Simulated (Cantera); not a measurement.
Cantera run:

```python
import numpy as np
import cantera as ct

gas_names = """
    Fe FeO N NO NO2 NO3 N2 N2O O O2 O3 S SN SO SO2 SO3 S2 S2O S8
""".split()
cond_names = """
    Fe(a) Fe(c) Fe(d) Fe(L) FeO(s) FeO(L) FeS(a) FeS(b) FeS(c) FeS(L) FeSO4(s) FeS2(s) Fe2O3(s)
    Fe2S3O12(s) Fe3O4(s) S(cr1) S(cr2) S(L)
""".split()


# ... load() reads the species with a 1 bar reference pressure and builds the phases ...
atoms = {
    'FeS': {'Fe': 1, 'S': 1},
    'SO2': {'S': 1, 'O': 2},
    'N2': {'N': 2},
}
top_T = {'FeSO4(s)': 950, 'FeS2(s)': 1010, 'Fe2O3(s)': 1830, 'Fe2S3O12(s)': 1100, 'Fe3O4(s)': 1870}  # K; cautious upper limits of use, not melting points


# ... equilibrate(T, P, feed) seeds the gas with the atoms and calls Mixture.equilibrate('TP', solver="vcs", rtol=1e-11, max_steps=5000) ...
results = []
P = 101325  # Pa
for T in [1148, 1173, 1198, 1223, 1248, 1273, 1298, 1323, 1348, 1373, 1398, 1423]:
    for m in [0.55, 2.6, 4.7, 6.7, 8.8, 11, 13]:
        feed = {'FeS': 1, 'SO2': 0.68, 'N2': m}  # mol
        mix = equilibrate(T, P, feed)
        results.append((T, P, feed, dict(zip(mix.species_names, mix.species_moles))))

for T, P, feed, n in results:
    print(f"{T:7g} {feed['N2']:10.4g}  " + (" + ".join(c for c in cond_names if n.get(c, 0) > 1e-12) or "gas only"))
```

Result:

```
   1148       0.55  FeS(c) + Fe3O4(s)
   1148        2.6  FeS(c) + Fe3O4(s)
   1148        4.7  FeS(c) + Fe3O4(s)
   1148        6.7  FeS(c) + Fe3O4(s)
   1148        8.8  FeS(c) + Fe3O4(s)
   1148         11  FeS(c) + Fe3O4(s)
   1148         13  FeS(c) + Fe3O4(s)
   1173       0.55  FeS(c) + Fe3O4(s)
   1173        2.6  FeS(c) + Fe3O4(s)
   1173        4.7  FeS(c) + Fe3O4(s)
   1173        6.7  FeS(c) + Fe3O4(s)
   1173        8.8  FeS(c) + Fe3O4(s)
   1173         11  FeS(c) + Fe3O4(s)
   1173         13  FeS(c) + Fe3O4(s)
   1198       0.55  FeS(c) + Fe3O4(s)
   1198        2.6  FeS(c) + Fe3O4(s)
   1198        4.7  FeS(c) + Fe3O4(s)
   1198        6.7  FeS(c) + Fe3O4(s)
   1198        8.8  FeS(c) + Fe3O4(s)
   1198         11  FeS(c) + Fe3O4(s)
   1198         13  FeS(c) + Fe3O4(s)
   1223       0.55  FeS(c) + Fe3O4(s)
   1223        2.6  FeS(c) + Fe3O4(s)
   1223        4.7  FeS(c) + Fe3O4(s)
   1223        6.7  FeS(c) + Fe3O4(s)
   1223        8.8  FeS(c) + Fe3O4(s)
   1223         11  FeS(c) + Fe3O4(s)
   1223         13  FeS(c) + Fe3O4(s)
   1248       0.55  FeS(c) + Fe3O4(s)
   1248        2.6  FeS(c) + Fe3O4(s)
   1248        4.7  FeS(c) + Fe3O4(s)
   1248        6.7  FeS(c) + Fe3O4(s)
   1248        8.8  FeS(c) + Fe3O4(s)
   1248         11  FeS(c) + Fe3O4(s)
   1248         13  FeS(c) + Fe3O4(s)
   1273       0.55  FeS(c) + Fe3O4(s)
   1273        2.6  FeS(c) + Fe3O4(s)
   1273        4.7  FeS(c) + Fe3O4(s)
   1273        6.7  FeS(c) + Fe3O4(s)
   1273        8.8  FeS(c) + Fe3O4(s)
   1273         11  FeS(c) + Fe3O4(s)
   1273         13  FeS(c) + Fe3O4(s)
   1298       0.55  FeS(c) + Fe3O4(s)
   1298        2.6  FeS(c) + Fe3O4(s)
   1298        4.7  FeS(c) + Fe3O4(s)
   1298        6.7  FeS(c) + Fe3O4(s)
   1298        8.8  FeS(c) + Fe3O4(s)
   1298         11  FeS(c) + Fe3O4(s)
   1298         13  FeS(c) + Fe3O4(s)
   1323       0.55  FeS(c) + Fe3O4(s)
   1323        2.6  FeS(c) + Fe3O4(s)
   1323        4.7  FeS(c) + Fe3O4(s)
   1323        6.7  FeS(c) + Fe3O4(s)
   1323        8.8  FeS(c) + Fe3O4(s)
   1323         11  FeS(c) + Fe3O4(s)
   1323         13  FeO(s) + FeS(c)
   1348       0.55  FeS(c) + Fe3O4(s)
   1348        2.6  FeS(c) + Fe3O4(s)
   1348        4.7  FeS(c) + Fe3O4(s)
   1348        6.7  FeO(s) + FeS(c)
   1348        8.8  FeO(s) + FeS(c)
   1348         11  FeO(s) + FeS(c)
   1348         13  FeO(s) + FeS(c)
   1373       0.55  FeS(c) + Fe3O4(s)
   1373        2.6  FeS(c) + Fe3O4(s)
   1373        4.7  FeO(s) + FeS(c)
   1373        6.7  FeO(s) + FeS(c)
   1373        8.8  FeO(s) + FeS(c)
   1373         11  FeO(s) + FeS(c)
   1373         13  FeO(s) + FeS(c)
   1398       0.55  FeS(c) + Fe3O4(s)
   1398        2.6  FeO(s) + FeS(c)
   1398        4.7  FeO(s) + FeS(c)
   1398        6.7  FeO(s) + FeS(c)
   1398        8.8  FeO(s) + FeS(c)
   1398         11  FeO(s) + FeS(c)
   1398         13  FeO(s) + FeS(c)
   1423       0.55  FeO(s) + FeS(c)
   1423        2.6  FeO(s) + FeS(c)
   1423        4.7  FeO(s) + FeS(c)
   1423        6.7  FeO(s) + FeS(c)
   1423        8.8  FeO(s) + FeS(c)
   1423         11  FeO(s) + FeS(c)
   1423         13  FeO(s) + FeS(c)
```

These are equilibrium values from Cantera (NASA tables, ideal gas, pure condensed phases), not measurements of a reactor. Metal and sulfide melt together well below either melting point, which pure phases cannot show. Mutual solubility and eutectic melting of coexisting phases are not modelled. The tables' stoichiometric FeO is somewhat more stable than real wüstite, so its field is too wide. FeO, FeS: taken at fixed stoichiometry.
